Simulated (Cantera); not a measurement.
A Cantera script and what it prints.

```python
import numpy as np
import cantera as ct

gas_names = [...]  # 113 gases of nasa_gas.yaml made of C, F, H, Si
cond_names = """
    C(gr) C6H6(L) C7H8(L) C8H18(L),n-octa Si(cr) Si(L) SiC(b)
""".split()


# ... load() reads the species with a 1 bar reference pressure and builds the phases ...
atoms = {
    'SiF4': {'Si': 1, 'F': 4},
    'CH4': {'C': 1, 'H': 4},
    'H2': {'H': 2},
    'C2H4': {'C': 2, 'H': 4},
}
top_T = {'C(gr)': 4500, 'SiC(b)': 3050}  # K; cautious upper limits of use, not melting points


# ... equilibrate(T, P, feed) seeds the gas with the atoms and calls Mixture.equilibrate('TP', solver="vcs", rtol=1e-11, max_steps=5000) ...
results = []
P = 3300  # Pa
for T in [975, 1025, 1075, 1125, 1175, 1225, 1275, 1325, 1375, 1425, 1475, 1525, 1575]:
    for m in [11, 22, 44, 89, 180, 360, 730]:
        feed = {'SiF4': 1, 'CH4': 0.055, 'H2': m, 'C2H4': 0.093}  # mol
        mix = equilibrate(T, P, feed)
        results.append((T, P, feed, dict(zip(mix.species_names, mix.species_moles))))

for T, P, feed, n in results:
    print(f"{T:7g} {feed['H2']:10.4g}  " + (" + ".join(c for c in cond_names if n.get(c, 0) > 1e-12) or "gas only"))
```

It prints:

```
    975         11  C(gr)
    975         22  C(gr)
    975         44  C(gr)
    975         89  gas only
    975        180  gas only
    975        360  gas only
    975        730  gas only
   1025         11  C(gr)
   1025         22  C(gr)
   1025         44  C(gr)
   1025         89  C(gr)
   1025        180  gas only
   1025        360  gas only
   1025        730  gas only
   1075         11  C(gr)
   1075         22  C(gr)
   1075         44  C(gr)
   1075         89  C(gr) + SiC(b)
   1075        180  SiC(b)
   1075        360  SiC(b)
   1075        730  SiC(b)
   1125         11  C(gr)
   1125         22  C(gr)
   1125         44  C(gr) + SiC(b)
   1125         89  C(gr) + SiC(b)
   1125        180  C(gr) + SiC(b)
   1125        360  SiC(b)
   1125        730  SiC(b)
   1175         11  C(gr)
   1175         22  C(gr) + SiC(b)
   1175         44  C(gr) + SiC(b)
   1175         89  C(gr) + SiC(b)
   1175        180  C(gr) + SiC(b)
   1175        360  SiC(b)
   1175        730  SiC(b)
   1225         11  C(gr)
   1225         22  C(gr) + SiC(b)
   1225         44  C(gr) + SiC(b)
   1225         89  C(gr) + SiC(b)
   1225        180  C(gr) + SiC(b)
   1225        360  C(gr) + SiC(b)
   1225        730  SiC(b)
   1275         11  C(gr) + SiC(b)
   1275         22  C(gr) + SiC(b)
   1275         44  C(gr) + SiC(b)
   1275         89  C(gr) + SiC(b)
   1275        180  C(gr) + SiC(b)
   1275        360  C(gr) + SiC(b)
   1275        730  SiC(b)
   1325         11  C(gr) + SiC(b)
   1325         22  C(gr) + SiC(b)
   1325         44  C(gr) + SiC(b)
   1325         89  C(gr) + SiC(b)
   1325        180  C(gr) + SiC(b)
   1325        360  C(gr) + SiC(b)
   1325        730  SiC(b)
   1375         11  C(gr) + SiC(b)
   1375         22  C(gr) + SiC(b)
   1375         44  C(gr) + SiC(b)
   1375         89  C(gr) + SiC(b)
   1375        180  C(gr) + SiC(b)
   1375        360  SiC(b)
   1375        730  SiC(b)
   1425         11  C(gr) + SiC(b)
   1425         22  C(gr) + SiC(b)
   1425         44  C(gr) + SiC(b)
   1425         89  C(gr) + SiC(b)
   1425        180  C(gr) + SiC(b)
   1425        360  SiC(b)
   1425        730  SiC(b)
   1475         11  C(gr) + SiC(b)
   1475         22  C(gr) + SiC(b)
   1475         44  C(gr) + SiC(b)
   1475         89  C(gr) + SiC(b)
   1475        180  SiC(b)
   1475        360  SiC(b)
   1475        730  SiC(b)
   1525         11  C(gr) + SiC(b)
   1525         22  C(gr) + SiC(b)
   1525         44  C(gr) + SiC(b)
   1525         89  C(gr) + SiC(b)
   1525        180  SiC(b)
   1525        360  SiC(b)
   1525        730  SiC(b)
   1575         11  C(gr) + SiC(b)
   1575         22  C(gr) + SiC(b)
   1575         44  C(gr) + SiC(b)
   1575         89  C(gr) + SiC(b)
   1575        180  SiC(b)
   1575        360  SiC(b)
   1575        730  SiC(b)
```

These are equilibrium values from Cantera (NASA tables, ideal gas, pure condensed phases), not measurements of a reactor. The tables' values for SiF2, SiF3 are old estimates.
